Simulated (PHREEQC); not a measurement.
PHREEQC input (ion-association model, wateq4f.dat):

```
SOLUTION_SPECIES
  PO4-3 + 3H+ = H3PO4  # constants of phreeqc.dat
    -log_k 21.721
    -delta_h -10.1 kJ
SOLUTION 1
  temp 25
  units mol/kgw
  pH 7 charge
  S(6) 0.134
  Cu(2) 0.096
  Cl 7.2e-05
  Ni 3.6e-05
  P 5.3e-05
  Na 0.076053
END
```

Output (species under 1e-08 mol/kgw left out):

```
Initial solution 1.

-----------------------------Solution composition------------------------------

	Elements           Molality       Moles

	Cl                7.200e-05   7.200e-05
	Cu(2)             9.600e-02   9.600e-02
	Na                7.605e-02   7.605e-02
	Ni                3.600e-05   3.600e-05
	P                 5.300e-05   5.300e-05
	S(6)              1.340e-01   1.340e-01

----------------------------Description of solution----------------------------

                                       pH  =   4.610      Charge balance
                                       pe  =   4.000
                        Activity of water  =   0.996
                 Ionic strength (mol/kgw)  =   2.822e-01
                       Mass of water (kg)  =   1.000e+00
                 Total alkalinity (eq/kg)  =   1.400e-16
                       Temperature (°C)  =  25.00
                  Electrical balance (eq)  =   6.939e-16
 Percent error, 100*(Cat-|An|)/(Cat+|An|)  =   0.00
                               Iterations  =   8
                                  Total H  = 1.110127e+02
                                  Total O  = 5.604253e+01

----------------------------Distribution of species----------------------------

                                               Log       Log       Log    mole V
   Species          Molality    Activity  Molality  Activity     Gamma  cm³/mol

   H+              3.128e-05   2.454e-05    -4.505    -4.610    -0.105      0.00
   H2O             5.551e+01   9.958e-01     1.744    -0.002     0.000     18.07
Cl            7.200e-05
   Cl-             6.951e-05   4.765e-05    -4.158    -4.322    -0.164     (0)
   CuCl+           2.485e-06   1.721e-06    -5.605    -5.764    -0.160     (0)
Cu(2)         9.600e-02
   CuSO4           5.051e-02   5.390e-02    -1.297    -1.268     0.028     (0)
   Cu+2            4.539e-02   1.341e-02    -1.343    -1.872    -0.529     (0)
   Cu2(OH)2+2      4.445e-05   1.297e-05    -4.352    -4.887    -0.535     (0)
   CuOH+           7.860e-06   5.443e-06    -5.105    -5.264    -0.160     (0)
   CuCl+           2.485e-06   1.721e-06    -5.605    -5.764    -0.160     (0)
   Cu(OH)2         4.325e-07   4.615e-07    -6.364    -6.336     0.028     (0)
Na            7.605e-02
   Na+             6.921e-02   5.032e-02    -1.160    -1.298    -0.138     (0)
   NaSO4-          6.843e-03   4.963e-03    -2.165    -2.304    -0.139     (0)
   NaHPO4-         1.303e-08   9.452e-09    -7.885    -8.024    -0.139     (0)
Ni            3.600e-05
   NiSO4           1.839e-05   1.963e-05    -4.735    -4.707     0.028     (0)
   Ni+2            1.754e-05   5.115e-06    -4.756    -5.291    -0.535     (0)
   Ni(SO4)2-2      7.110e-08   2.074e-08    -7.148    -7.683    -0.535     (0)
P             5.300e-05
   H2PO4-          5.249e-05   3.807e-05    -4.280    -4.419    -0.139     (0)
   HPO4-2          3.652e-07   9.633e-08    -6.437    -7.016    -0.579     (0)
   H3PO4           1.289e-07   1.376e-07    -6.890    -6.862     0.028     (0)
   NaHPO4-         1.303e-08   9.452e-09    -7.885    -8.024    -0.139     (0)
S(6)          1.340e-01
   SO4-2           7.657e-02   1.968e-02    -1.116    -1.706    -0.590     (0)
   CuSO4           5.051e-02   5.390e-02    -1.297    -1.268     0.028     (0)
   NaSO4-          6.843e-03   4.963e-03    -2.165    -2.304    -0.139     (0)
   HSO4-           6.659e-05   4.695e-05    -4.177    -4.328    -0.152     (0)
   NiSO4           1.839e-05   1.963e-05    -4.735    -4.707     0.028     (0)
   Ni(SO4)2-2      7.110e-08   2.074e-08    -7.148    -7.683    -0.535     (0)

------------------------------Saturation indices-------------------------------

  Phase               SI** log IAP   log K(298 K,   1 atm)

  Antlerite         2.82     11.11    8.29  Cu3(OH)4SO4
  Atacamite        -1.58      5.76    7.34  Cu2(OH)3Cl
  Brochantite       3.11     18.45   15.34  Cu4(OH)6SO4
  Bunsenite        -8.52      3.93   12.45  NiO
  Chalcanthite     -0.95     -3.59   -2.64  CuSO4:5H2O
  Cu(OH)2          -1.30      7.34    8.64  Cu(OH)2
  Cu3(PO4)2         1.73    -35.12  -36.85  Cu3(PO4)2
  Cu3(PO4)2:3H2O   -0.01    -35.13  -35.12  Cu3(PO4)2:3H2O
  CuOCuSO4         -7.76      3.77   11.53  CuO:CuSO4
  CuSO4            -6.59     -3.58    3.01  CuSO4
  H2(g)           -17.22    -20.37   -3.15  H2
  H2O(g)           -1.51     -0.00    1.51  H2O
  Halite           -7.20     -5.62    1.58  NaCl
  Langite           1.66     18.45   16.79  Cu4(OH)6SO4:H2O
  Melanothallite  -14.25    -10.52    3.73  CuCl2
  Mirabilite       -3.21     -4.32   -1.11  Na2SO4:10H2O
  Morenosite       -4.65     -7.01   -2.36  NiSO4:7H2O
  Ni(OH)2          -6.87      3.93   10.80  Ni(OH)2
  Ni3(PO4)2       -14.08    -45.38  -31.30  Ni3(PO4)2
  Ni4(OH)6SO4     -27.22      4.78   32.00  Ni4(OH)6SO4
  O2(g)           -48.75    -51.64   -2.89  O2
  Retgersite       -4.97     -7.01   -2.04  NiSO4:6H2O
  Tenorite         -0.27      7.35    7.62  CuO
  Thenardite       -4.12     -4.30   -0.18  Na2SO4

**For a gas, SI = log10(fugacity). Fugacity = pressure * phi / 1 atm.
  For ideal gases, phi = 1.
```

Precipitation was switched off in this run. Saturation is exceeded, for instance for Antlerite, Brochantite; the values hold only as long as no solid forms. H3PO4, which wateq4f.dat lacks, is added to it with the constant of phreeqc.dat. The database has no phosphate complexes of Cu, Ni. Rows of some solids may be left out of the saturation table. The pe isn't typed and stays at its default of 4, so the indices of metals, sulfur and redox gases mean little.
